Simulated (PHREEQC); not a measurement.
PHREEQC input (ion-association model, wateq4f.dat):

```
SOLUTION 1
  temp 20
  units mol/kgw
  pH 7 charge
  B 0.015
  S(6) 0.00078
  Mn(2) 0.00078
END
```

Output (species under 1e-08 mol/kgw left out):

```
Initial solution 1.

-----------------------------Solution composition------------------------------

	Elements           Molality       Moles

	B                 1.500e-02   1.500e-02
	Mn(2)             7.800e-04   7.800e-04
	S(6)              7.800e-04   7.800e-04

----------------------------Description of solution----------------------------

                                       pH  =   5.561      Charge balance
                                       pe  =   4.000
                        Activity of water  =   1.000
                 Ionic strength (mol/kgw)  =   2.908e-03
                       Mass of water (kg)  =   1.000e+00
                 Total alkalinity (eq/kg)  =  -2.560e-15
                       Temperature (°C)  =  20.00
                  Electrical balance (eq)  =   3.939e-15
 Percent error, 100*(Cat-|An|)/(Cat+|An|)  =   0.00
                               Iterations  =   6
                                  Total H  = 1.110574e+02
                                  Total O  = 5.555434e+01

----------------------------Distribution of species----------------------------

                                               Log       Log       Log    mole V
   Species          Molality    Activity  Molality  Activity     Gamma  cm³/mol

   H+              2.901e-06   2.748e-06    -5.537    -5.561    -0.024      0.00
   H2O             5.551e+01   9.997e-01     1.744    -0.000     0.000     18.05
B             1.500e-02
   H3BO3           1.500e-02   1.501e-02    -1.824    -1.824     0.000     (0)
   H2BO3-          3.041e-06   2.864e-06    -5.517    -5.543    -0.026     (0)
Mn(2)         7.800e-04
   Mn+2            7.262e-04   5.787e-04    -3.139    -3.238    -0.099     (0)
   MnSO4           5.378e-05   5.382e-05    -4.269    -4.269     0.000     (0)
S(6)          7.800e-04
   SO4-2           7.261e-04   5.763e-04    -3.139    -3.239    -0.100     (0)
   MnSO4           5.378e-05   5.382e-05    -4.269    -4.269     0.000     (0)
   HSO4-           1.467e-07   1.384e-07    -6.834    -6.859    -0.025     (0)

------------------------------Saturation indices-------------------------------

  Phase               SI** log IAP   log K(293 K,   1 atm)

  Birnessite      -16.59     27.01   43.60  MnO2
  H2(g)           -19.12    -22.25   -3.13  H2
  H2O(g)           -1.64     -0.00    1.64  H2O
  Hausmannite     -19.51     42.77   62.29  Mn3O4
  Manganite        -7.89     17.45   25.34  MnOOH
  MnSO4            -9.34     -6.48    2.86  MnSO4
  Nsutite         -15.56     27.01   42.56  MnO2
  O2(g)           -46.67    -49.52   -2.85  O2
  Pyrochroite      -7.32      7.88   15.20  Mn(OH)2
  Pyrolusite      -15.19     27.01   42.19  MnO2

**For a gas, SI = log10(fugacity). Fugacity = pressure * phi / 1 atm.
  For ideal gases, phi = 1.
```

Precipitation was switched off in this run. Complexes and solids missing from the database can't appear. Rows of some solids may be left out of the saturation table. The pe isn't typed and stays at its default of 4, so the indices of metals, sulfur and redox gases mean little.
